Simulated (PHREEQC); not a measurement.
PHREEQC input (ion-association model, phreeqc.dat):

```
SOLUTION 1
  temp 25
  units mol/kgw
  pH 7 charge
  S(6) 0.0019
  Cu(2) 0.0019
  B 0.00032
  F 0.00128
  Cl 0.28
  K 0.28
END
```

Output (species under 1e-10 mol/kgw left out):

```
Initial solution 1.

-----------------------------Solution composition------------------------------

	Elements           Molality       Moles

	B                 3.200e-04   3.200e-04
	Cl                2.800e-01   2.800e-01
	Cu(2)             1.900e-03   1.900e-03
	F                 1.280e-03   1.280e-03
	K                 2.800e-01   2.800e-01
	S(6)              1.900e-03   1.900e-03

----------------------------Description of solution----------------------------

                                       pH  =   3.213      Charge balance
                                       pe  =   4.000
    Specific Conductance (µS/cm,  25°C)  = 32337
                        Density (g/cm³)  =   1.01031
                               Volume (L)  =   1.01080
                        Activity of water  =   0.990
                 Ionic strength (mol/kgw)  =   2.863e-01
                       Mass of water (kg)  =   1.000e+00
                 Total alkalinity (eq/kg)  =  -1.280e-03
                       Temperature (°C)  =  25.00
                  Electrical balance (eq)  =  -1.128e-16
 Percent error, 100*(Cat-|An|)/(Cat+|An|)  =  -0.00
                               Iterations  =   8
                                  Total H  = 1.110147e+02
                                  Total O  = 5.551477e+01

----------------------------Distribution of species----------------------------

                                               Log       Log       Log    mole V
   Species          Molality    Activity  Molality  Activity     Gamma  cm³/mol

   H+              7.803e-04   6.118e-04    -3.108    -3.213    -0.106      0.00
   H2O             5.551e+01   9.904e-01     1.744    -0.004     0.000     18.07
B             3.200e-04
   H3BO3           3.135e-04   3.348e-04    -3.504    -3.475     0.029     39.23
   BF2(OH)2-       3.464e-06   2.545e-06    -5.460    -5.594    -0.134     (0)
   BF4-            1.703e-06   1.251e-06    -5.769    -5.903    -0.134     (0)
   BF3OH-          1.260e-06   9.255e-07    -5.900    -6.034    -0.134     (0)
   BF(OH)3-        9.746e-08   7.159e-08    -7.011    -7.145    -0.134     (0)
   H2BO3-          4.288e-10   3.150e-10    -9.368    -9.502    -0.134     (0)
Cl            2.800e-01
   Cl-             2.796e-01   1.927e-01    -0.553    -0.715    -0.162     18.54
   CuCl+           3.335e-04   2.306e-04    -3.477    -3.637    -0.160      1.29
   CuCl2           2.234e-05   2.386e-05    -4.651    -4.622     0.029     31.02
   CuCl3-          2.359e-08   1.631e-08    -7.627    -7.788    -0.160     (0)
Cu(2)         1.900e-03
   Cu+2            1.511e-03   4.446e-04    -2.821    -3.352    -0.531    -25.64
   CuCl+           3.335e-04   2.306e-04    -3.477    -3.637    -0.160      1.29
   CuSO4           2.721e-05   2.907e-05    -4.565    -4.537     0.029     13.09
   CuCl2           2.234e-05   2.386e-05    -4.651    -4.622     0.029     31.02
   CuF+            5.915e-06   4.345e-06    -5.228    -5.362    -0.134     (0)
   CuCl3-          2.359e-08   1.631e-08    -7.627    -7.788    -0.160     (0)
   CuOH+           1.041e-08   7.198e-09    -7.983    -8.143    -0.160     (0)
F             1.280e-03
   F-              7.924e-04   5.370e-04    -3.101    -3.270    -0.169     -0.84
   HF              4.613e-04   4.927e-04    -3.336    -3.307     0.029     12.50
   CuF+            5.915e-06   4.345e-06    -5.228    -5.362    -0.134     (0)
   BF2(OH)2-       3.464e-06   2.545e-06    -5.460    -5.594    -0.134     (0)
   BF4-            1.703e-06   1.251e-06    -5.769    -5.903    -0.134     (0)
   HF2-            1.382e-06   1.015e-06    -5.859    -5.993    -0.134     22.54
   BF3OH-          1.260e-06   9.255e-07    -5.900    -6.034    -0.134     (0)
   BF(OH)3-        9.746e-08   7.159e-08    -7.011    -7.145    -0.134     (0)
K             2.800e-01
   K+              2.794e-01   1.912e-01    -0.554    -0.718    -0.165      9.41
   KSO4-           5.940e-04   4.303e-04    -3.226    -3.366    -0.140     34.58
S(6)          1.900e-03
   SO4-2           1.253e-03   3.202e-04    -2.902    -3.495    -0.592     16.41
   KSO4-           5.940e-04   4.303e-04    -3.226    -3.366    -0.140     34.58
   CuSO4           2.721e-05   2.907e-05    -4.565    -4.537     0.029     13.09
   HSO4-           2.593e-05   1.905e-05    -4.586    -4.720    -0.134     40.73

------------------------------Saturation indices-------------------------------

  Phase               SI** log IAP   log K(298 K,   1 atm)

  H2(g)           -14.48    -17.58   -3.10  H2
  H2O(g)           -1.51     -0.00    1.50  H2O
  O2(g)           -54.34    -57.23   -2.89  O2
  Sylvite          -2.33     -1.43    0.90  KCl

**For a gas, SI = log10(fugacity). Fugacity = pressure * phi / 1 atm.
  For ideal gases, phi = 1.
```

This is a speciation only: nothing precipitates in the calculation. Real BF4- forms and hydrolyses slowly; the run takes it at equilibrium. Rows of some solids may be left out of the saturation table. The pe isn't typed and stays at its default of 4, so the indices of metals, sulfur and redox gases mean little.
